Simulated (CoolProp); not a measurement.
R1123 at 298.15 K and 0.415 MPa is throttled through a valve to 0.275 MPa with no heat exchange. Each further row changes one setting.

Values from CoolProp's reference Helmholtz-energy equation of state, Akasaka 2020.

```csv
case,temperature change (K),final density (kg/m³)
as stated,-1.9,9.46
outlet pressure 0.0825 MPa,[?],[?]
outlet pressure 0.358 MPa,[?],[?]
```

Task: Fill in the missing entries.

Result: 
- outlet pressure 0.0825 MPa, temperature change (K): -4.5
- outlet pressure 0.0825 MPa, final density (kg/m³): 2.80
- outlet pressure 0.358 MPa, temperature change (K): -0.8
- outlet pressure 0.358 MPa, final density (kg/m³): 12.4
